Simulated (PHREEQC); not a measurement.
# Hard or scaling water: an equilibrium model

Dissolve 0.0051 mol/kgw SrCl2, 0.17 mol/kgw Na2SO4 and 0.16 mol/kgw NaCl at 25 °C. Closed to the air; pH follows from the charge balance.

Equilibrium calculation in PHREEQC: ion-association model, wateq4f.dat.

Question: Give the saturation index SI = log(IAP/K) of Mirabilite (Na2SO4:10H2O), Celestite (SrSO4), Halite (NaCl), before anything precipitates. Which could form?

Answer: Mirabilite -1.59; Celestite +1.80; Halite -3.05. Supersaturated: Celestite.
